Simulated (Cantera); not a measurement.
A Cantera script and its output.

```python
import numpy as np
import cantera as ct

gas = ct.Solution("gri30.yaml")
gas.TPX = 1350, 1900000, {'CH4': 1, 'H2O': 1.6, 'H2': 0.78}
reactor = ct.IdealGasConstPressureReactor(gas, energy="off", clone=False)
net = ct.ReactorNet([reactor])
net.rtol, net.atol = 1e-08, 1e-18
show = ['CH4', 'H2O', 'H2', 'O', 'H2O2', 'C2H2', 'CH2O']
times = np.geomspace(0.0008, 20, 13)

steps = ct.SolutionArray(gas, extra=["t"])
rows = []
print(f"{'t/s':>10s}{'T/K':>9s}{'P/Pa':>11s}" + "".join(f"{s:>11s}" for s in show))
for t in times:
    while net.time < t:
        t_next = net.step()
        steps.append(gas.state, t=t_next)
    rows.append([np.interp(t, steps.t, y) for y in (steps.T, steps.P, *steps(*show).X.T)])
    print(f"{t:10.3e}{rows[-1][0]:9.1f}{rows[-1][1]:11.4g}" + "".join(f"{x:11.3e}" for x in rows[-1][2:]))
rate = np.gradient(steps.T, steps.t)
print("integrator steps:", len(steps.t))
if steps.T.max() > steps.T[0] + 200:
    print(f"time of steepest temperature rise: {steps.t[rate.argmax()]:.4e} s")
gas.TPX = 1350, 1900000, {'CH4': 1, 'H2O': 1.6, 'H2': 0.78}
gas.equilibrate("TP")
print(f"equilibrium (TP): T = {gas.T:.1f} K  " + "  ".join(f"{s} {gas[s].X[0]:.3e}" for s in show))
```

It prints:

```
       t/s      T/K       P/Pa        CH4        H2O         H2          O       H2O2       C2H2       CH2O
 8.000e-04   1350.0    1.9e+06  2.958e-01  4.734e-01  2.308e-01  3.218e-15  5.410e-15  1.633e-09  1.074e-08
 1.860e-03   1350.0    1.9e+06  2.958e-01  4.734e-01  2.308e-01  3.393e-15  5.704e-15  1.762e-08  3.869e-08
 4.326e-03   1350.0    1.9e+06  2.957e-01  4.734e-01  2.309e-01  3.694e-15  6.212e-15  1.898e-07  1.056e-07
 1.006e-02   1350.0    1.9e+06  2.954e-01  4.733e-01  2.310e-01  4.057e-15  6.829e-15  1.833e-06  1.747e-07
 2.339e-02   1350.0    1.9e+06  2.949e-01  4.732e-01  2.315e-01  4.360e-15  7.355e-15  1.326e-05  1.954e-07
 5.440e-02   1350.0    1.9e+06  2.937e-01  4.730e-01  2.324e-01  4.778e-15  8.100e-15  6.286e-05  2.053e-07
 1.265e-01   1350.0    1.9e+06  2.913e-01  4.724e-01  2.343e-01  5.588e-15  9.569e-15  1.912e-04  2.225e-07
 2.941e-01   1350.0    1.9e+06  2.875e-01  4.716e-01  2.373e-01  6.912e-15  1.202e-14  3.940e-04  2.473e-07
 6.840e-01   1350.0    1.9e+06  2.841e-01  4.706e-01  2.401e-01  8.103e-15  1.427e-14  5.616e-04  2.667e-07
 1.591e+00   1350.0    1.9e+06  2.830e-01  4.698e-01  2.415e-01  8.368e-15  1.476e-14  5.948e-04  2.699e-07
 3.699e+00   1350.0    1.9e+06  2.821e-01  4.681e-01  2.434e-01  8.289e-15  1.455e-14  5.778e-04  2.665e-07
 8.601e+00   1350.0    1.9e+06  2.800e-01  4.642e-01  2.480e-01  8.095e-15  1.405e-14  5.391e-04  2.587e-07
 2.000e+01   1350.0    1.9e+06  2.755e-01  4.559e-01  2.577e-01  7.693e-15  1.304e-14  4.648e-04  2.433e-07
integrator steps: 805
equilibrium (TP): T = 1350.0 K  CH4 6.471e-03  H2O 1.065e-01  H2 7.053e-01  O 6.933e-16  H2O2 2.619e-16  C2H2 1.262e-08  CH2O 1.041e-06
```

Model: GRI-Mech 3.0 (53 species, 325 reactions), integrated in Cantera. The pressure lies above the range GRI-Mech 3.0 was tuned for (to about 10 atm).
